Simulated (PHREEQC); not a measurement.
PHREEQC input (ion-association model, phreeqc.dat):

```
SOLUTION 1
  temp 20
  units mol/kgw
  pH 7 charge
  Li 0.0074
  B 0.00033
  C(4) 0.074
  Na 0.148
END
```

Output (species under 1e-08 mol/kgw left out):

```
Initial solution 1.

-----------------------------Solution composition------------------------------

	Elements           Molality       Moles

	B                 3.300e-04   3.300e-04
	C(4)              7.400e-02   7.400e-02
	Li                7.400e-03   7.400e-03
	Na                1.480e-01   1.480e-01

----------------------------Description of solution----------------------------

                                       pH  =  11.909      Charge balance
                                       pe  =   4.000
    Specific Conductance (µS/cm,  20°C)  = 9821
                        Density (g/cm³)  =   1.00661
                               Volume (L)  =   1.00142
                        Activity of water  =   0.996
                 Ionic strength (mol/kgw)  =   1.754e-01
                       Mass of water (kg)  =   1.000e+00
                 Total alkalinity (eq/kg)  =   1.554e-01
                       Total CO2 (mol/kg)  =   7.400e-02
                       Temperature (°C)  =  20.00
                  Electrical balance (eq)  =  -4.665e-10
 Percent error, 100*(Cat-|An|)/(Cat+|An|)  =  -0.00
                               Iterations  =   9
                                  Total H  = 1.110214e+02
                                  Total O  = 5.573689e+01

----------------------------Distribution of species----------------------------

                                               Log       Log       Log    mole V
   Species          Molality    Activity  Molality  Activity     Gamma  cm³/mol

   OH-             7.684e-03   5.527e-03    -2.114    -2.258    -0.143     -3.79
   H2O             5.551e+01   9.964e-01     1.744    -0.002     0.000     18.05
B             3.300e-04
   H2BO3-          3.294e-04   2.484e-04    -3.482    -3.605    -0.123     (0)
   H3BO3           5.613e-07   5.845e-07    -6.251    -6.233     0.018     38.83
C(4)          7.400e-02
   CO3-2           4.670e-02   1.523e-02    -1.331    -1.817    -0.487     -4.21
   NaCO3-          2.669e-02   2.012e-02    -1.574    -1.696    -0.123     -0.39
   HCO3-           5.905e-04   4.463e-04    -3.229    -3.350    -0.122     25.05
   NaHCO3          2.275e-05   2.369e-05    -4.643    -4.625     0.018      1.80
Li            7.400e-03
   Li+             7.400e-03   5.663e-03    -2.131    -2.247    -0.116     -0.92
Na            1.480e-01
   Na+             1.213e-01   9.171e-02    -0.916    -1.038    -0.121     -1.23
   NaCO3-          2.669e-02   2.012e-02    -1.574    -1.696    -0.123     -0.39
   NaHCO3          2.275e-05   2.369e-05    -4.643    -4.625     0.018      1.80

------------------------------Saturation indices-------------------------------

  Phase               SI** log IAP   log K(293 K,   1 atm)

  CO2(g)           -7.47     -8.88   -1.41  CO2
  H2(g)           -31.86    -34.95   -3.09  H2
  H2O(g)           -1.64     -0.00    1.63  H2O
  O2(g)           -21.28    -24.13   -2.85  O2

**For a gas, SI = log10(fugacity). Fugacity = pressure * phi / 1 atm.
  For ideal gases, phi = 1.
```

This is a speciation only: nothing precipitates in the calculation. Complexes and solids missing from the database can't appear. Rows of some solids may be left out of the saturation table. The pe isn't typed and stays at its default of 4, so the indices of metals, sulfur and redox gases mean little.
